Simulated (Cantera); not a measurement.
What does this Cantera script print?

```python
import numpy as np
import cantera as ct

gas_names = """
    C CN CO CO2 C2 CCN CNC C2N2 C2O C3 C3O2 C4 C4N2 C5 N NCO NO NO2 NO3 N2 N2O O O2 O3 Si SiC SiC2 SiN
    SiO SiO2 Si2 Si2C Si2N Si3
""".split()
cond_names = """
    C(gr) Si(cr) Si(L) SiC(b) SiO2(Lqz) SiO2(hqz) SiO2(L) Si2N2O(s) Si3N4(a)
""".split()


def load(file, names, dense=False):
    # The tables refer to 1 bar. Condensed volumes are neglected.
    table = {s.name: s for s in ct.Species.list_from_file(file)}
    out = []
    for n in names:
        d = dict(table[n].input_data)
        d["thermo"] = dict(d["thermo"], **{"reference-pressure": 1e5})
        if dense:
            d["equation-of-state"] = {"model": "constant-volume", "density": "1e6 g/cm^3"}
        out.append(ct.Species.from_dict(d))
    return out


gas = ct.Solution(thermo="ideal-gas", species=load("nasa_gas.yaml", gas_names))
cond = {s.name: ct.Solution(thermo="fixed-stoichiometry", species=[s], name=s.name)
        for s in load("nasa_condensed.yaml", cond_names, dense=True)}
atoms = {
    'SiC': {'Si': 1, 'C': 1},
    'CO2': {'C': 1, 'O': 2},
    'N2': {'N': 2},
}
top_T = {'C(gr)': 4500, 'SiC(b)': 3050, 'Si2N2O(s)': 2100, 'Si3N4(a)': 2400}  # K; cautious upper limits of use, not melting points


def equilibrate(T, P, feed):
    n = {}
    for name, mol in feed.items():
        for a, k in atoms[name].items():
            n[a] = n.get(a, 0.0) + k * mol
    gas.TPX = T, P, n
    mass = sum(n.values()) * gas.mean_molecular_weight
    gas.equilibrate("TP")
    valid = [c for c in cond.values() if c.min_temp <= T <= top_T.get(c.name, c.max_temp)]
    mix = ct.Mixture([(gas, mass / gas.mean_molecular_weight)] + [(c, 0.0) for c in valid])
    mix.T, mix.P = T, P
    mix.equilibrate("TP", solver="vcs", rtol=1e-11, max_steps=5000)
    return mix


results = []
T = 2125  # K
P = 400  # Pa
for m in [0.58, 0.85, 1.1, 1.4, 1.6, 1.9, 2.2, 2.4, 2.7, 2.9]:
    feed = {'SiC': 1, 'CO2': m, 'N2': 10}  # mol
    mix = equilibrate(T, P, feed)
    results.append((T, P, feed, dict(zip(mix.species_names, mix.species_moles))))
    x = sorted(zip(gas.X, gas.species_names), reverse=True)
    print(f"T = {T:g} K  P = {P:g} Pa  n(CO2) = {m:g} mol  gas = {mix.phase_moles(0):.4g} mol")
    print("   x: " + "  ".join(f"{s} {v:.3e}" for v, s in x if v > 1e-05))
    print("   condensed (mol): " + ("  ".join(f"{mix.phase(i).name} {mix.phase_moles(i):.4g}"
          for i in range(1, mix.n_phases) if mix.phase_moles(i) > 1e-12) or "none"))
```

It prints:

```
T = 2125 K  P = 400 Pa  n(CO2) = 0.58 mol  gas = 11.34 mol
   x: N2 8.816e-01  CO 8.479e-02  SiO 1.748e-02  Si 1.509e-02  Si2C 6.781e-04  SiN 1.763e-04  Si2 7.215e-05  Si2N 7.203e-05  SiC2 6.398e-05
   condensed (mol): SiC(b) 0.609
T = 2125 K  P = 400 Pa  n(CO2) = 0.85 mol  gas = 11.9 mol
   x: N2 8.400e-01  CO 1.157e-01  SiO 2.708e-02  Si 1.608e-02  Si2C 7.223e-04  SiN 1.833e-04  Si2 8.187e-05  Si2N 7.979e-05  SiC2 6.006e-05
   condensed (mol): SiC(b) 0.4622
T = 2125 K  P = 400 Pa  n(CO2) = 1.1 mol  gas = 12.42 mol
   x: N2 8.051e-01  CO 1.418e-01  SiO 3.537e-02  Si 1.660e-02  Si2C 7.460e-04  SiN 1.853e-04  Si2 8.732e-05  Si2N 8.331e-05  SiC2 5.815e-05
   condensed (mol): SiC(b) 0.3285
T = 2125 K  P = 400 Pa  n(CO2) = 1.4 mol  gas = 13.04 mol
   x: N2 7.670e-01  CO 1.702e-01  SiO 4.457e-02  Si 1.701e-02  Si2C 7.641e-04  SiN 1.853e-04  Si2 9.162e-05  Si2N 8.532e-05  SiC2 5.677e-05
   condensed (mol): SiC(b) 0.1694
T = 2125 K  P = 400 Pa  n(CO2) = 1.6 mol  gas = 13.45 mol
   x: N2 7.436e-01  CO 1.877e-01  SiO 5.026e-02  Si 1.720e-02  Si2C 7.727e-04  SiN 1.845e-04  Si2 9.370e-05  Si2N 8.592e-05  SiC2 5.614e-05
   condensed (mol): SiC(b) 0.06379
T = 2125 K  P = 400 Pa  n(CO2) = 1.9 mol  gas = 13.9 mol
   x: N2 7.195e-01  CO 2.086e-01  SiO 6.481e-02  Si 6.922e-03  SiN 7.304e-05  Si2C 4.341e-05  Si2 1.518e-05  Si2N 1.369e-05
   condensed (mol): none
T = 2125 K  P = 400 Pa  n(CO2) = 2.2 mol  gas = 14.2 mol
   x: N2 7.041e-01  CO 2.115e-01  SiO 7.031e-02  CO2 1.378e-02  SiO2 9.909e-05  O 9.497e-05  NO 7.941e-05  O2 1.323e-05
   condensed (mol): none
T = 2125 K  P = 400 Pa  n(CO2) = 2.4 mol  gas = 14.4 mol
   x: N2 6.941e-01  CO 2.089e-01  SiO 6.923e-02  CO2 2.712e-02  SiO2 1.944e-04  O 1.892e-04  NO 1.571e-04  O2 5.252e-05
   condensed (mol): none
T = 2125 K  P = 400 Pa  n(CO2) = 2.7 mol  gas = 14.71 mol
   x: N2 6.797e-01  CO 2.052e-01  SiO 6.765e-02  CO2 4.634e-02  SiO2 3.305e-04  O 3.292e-04  NO 2.704e-04  O2 1.589e-04
   condensed (mol): none
T = 2125 K  P = 400 Pa  n(CO2) = 2.9 mol  gas = 14.91 mol
   x: N2 6.704e-01  CO 2.029e-01  SiO 6.664e-02  CO2 5.865e-02  O 4.214e-04  SiO2 4.167e-04  NO 3.438e-04  O2 2.604e-04
   condensed (mol): none
```

Cantera equilibrium calculation (NASA polynomials, part measured and part estimated; ideal gas, pure solids and liquids). The tables' values for SiO2, SiN are old estimates; treat these amounts as uncertain.
